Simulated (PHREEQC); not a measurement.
PHREEQC input (ion-association model, phreeqc.dat):

```
SOLUTION 1
  temp 25
  units mmol/kgw
  pH 7 charge
  N(5) 3.831
  Al 0.077
  C(4) 0.012
END
```

Output:

```
Initial solution 1.

-----------------------------Solution composition------------------------------

	Elements           Molality       Moles

	Al                7.700e-05   7.700e-05
	C(4)              1.200e-05   1.200e-05
	N(5)              3.831e-03   3.831e-03

----------------------------Description of solution----------------------------

                                       pH  =   2.471      Charge balance
                                       pe  =   4.000
    Specific Conductance (µS/cm,  25°C)  = 1473
                        Density (g/cm³)  =   0.99718
                               Volume (L)  =   1.00308
                        Activity of water  =   1.000
                 Ionic strength (mol/kgw)  =   4.062e-03
                       Mass of water (kg)  =   1.000e+00
                 Total alkalinity (eq/kg)  =  -3.600e-03
                       Total CO2 (mol/kg)  =   1.200e-05
                       Temperature (°C)  =  25.00
                  Electrical balance (eq)  =  -2.579e-18
 Percent error, 100*(Cat-|An|)/(Cat+|An|)  =  -0.00
                               Iterations  =  13
                                  Total H  = 1.110160e+02
                                  Total O  = 5.551773e+01

----------------------------Distribution of species----------------------------

                                               Log       Log       Log    mole V
   Species          Molality    Activity  Molality  Activity     Gamma  cm³/mol

   H+              3.600e-03   3.380e-03    -2.444    -2.471    -0.027      0.00
   OH-             3.210e-12   2.994e-12   -11.493   -11.524    -0.030     -4.07
   H2O             5.551e+01   9.999e-01     1.744    -0.000     0.000     18.07
Al            7.700e-05
   Al+3            7.683e-05   4.359e-05    -4.114    -4.361    -0.246    -42.08
   AlOH+2          1.676e-07   1.281e-07    -6.776    -6.893    -0.117    -27.66
   Al(OH)2+        3.175e-10   2.969e-10    -9.498    -9.527    -0.029     (0)
   Al(OH)3         1.293e-14   1.294e-14   -13.889   -13.888     0.000     (0)
   Al(OH)4-        7.724e-18   7.213e-18   -17.112   -17.142    -0.030     (0)
C(4)          1.200e-05
   CO2             1.200e-05   1.201e-05    -4.921    -4.920     0.000     34.43
   HCO3-           1.690e-09   1.580e-09    -8.772    -8.801    -0.029     24.72
   (CO2)2          2.645e-12   2.647e-12   -11.578   -11.577     0.000     68.87
   CO3-2           2.868e-17   2.192e-17   -16.542   -16.659    -0.117     -5.15
H(0)          1.616e-16
   H2              8.082e-17   8.090e-17   -16.092   -16.092     0.000     28.61
N(5)          3.831e-03
   NO3-            3.831e-03   3.570e-03    -2.417    -2.447    -0.031     29.52
O(0)          0.000e+00
   O2              0.000e+00   0.000e+00   -60.196   -60.196     0.000     30.40

------------------------------Saturation indices-------------------------------

  Phase               SI** log IAP   log K(298 K,   1 atm)

  Al(OH)3(a)       -7.75      3.05   10.80  Al(OH)3
  CO2(g)           -3.45     -4.92   -1.47  CO2
  Gibbsite         -5.06      3.05    8.11  Al(OH)3
  H2(g)           -12.99    -16.09   -3.10  H2
  H2O(g)           -1.50     -0.00    1.50  H2O
  O2(g)           -57.30    -60.20   -2.89  O2

**For a gas, SI = log10(fugacity). Fugacity = pressure * phi / 1 atm.
  For ideal gases, phi = 1.
```

Precipitation was switched off in this run. Rows of some solids may be left out of the saturation table. The pe isn't typed and stays at its default of 4, so the indices of metals, sulfur and redox gases mean little.
